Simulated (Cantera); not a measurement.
## Dilute partial oxidation

An isothermal, constant-pressure homogeneous reactor starts with 1.51 % C2H6, 4.24 % O2, 94.3 % N2, equivalence ratio 1.2, at 1425 K and 760 Torr.

Detailed kinetics in Cantera: GRI-Mech 3.0 (53 species, 325 reactions). The temperature is held fixed by assumption; the heat of reaction is taken as removed at once.

```
t (s)      x C2H6      x O2    x H2O      x OH    x H2O2     x HO2
--------  -------  --------  -------  --------  --------  --------
1.00e-6    0.0151    0.0424  1.05e-9   1.81e-9    <1e-12  8.20e-10
5.76e-6    0.0151    0.0424  1.29e-7   3.84e-8    <1e-12   8.83e-8
3.31e-5    0.0149    0.0424  2.87e-5   1.85e-6   3.36e-8   1.29e-5
0.000191  0.00525    0.0374  0.00511   4.55e-5   6.24e-6  0.000100
0.00110    <1e-12  0.000614   0.0341  0.000458   1.26e-7   2.50e-7
0.00632    <1e-12   6.44e-6   0.0350   5.24e-5   6.46e-9   3.06e-9
0.0364     <1e-12   1.41e-7   0.0351   7.75e-6  2.15e-10  6.89e-11
0.210      <1e-12   3.10e-9   0.0352   1.13e-6  4.94e-12  1.12e-12
1.21       <1e-12  9.09e-11   0.0352   1.97e-7    <1e-12    <1e-12
6.95       <1e-12  1.56e-11   0.0352   8.62e-8    <1e-12    <1e-12
40.0       <1e-12  6.85e-12   0.0352   5.71e-8    <1e-12    <1e-12
```
x: mole fraction; the columns are a selection and need not sum to one.

Equilibrium at this temperature and pressure: C2H6 <1e-12, O2 6.25e-12, H2O 0.0352, OH 5.45e-8, H2O2 <1e-12, HO2 <1e-12 (gas phase only).
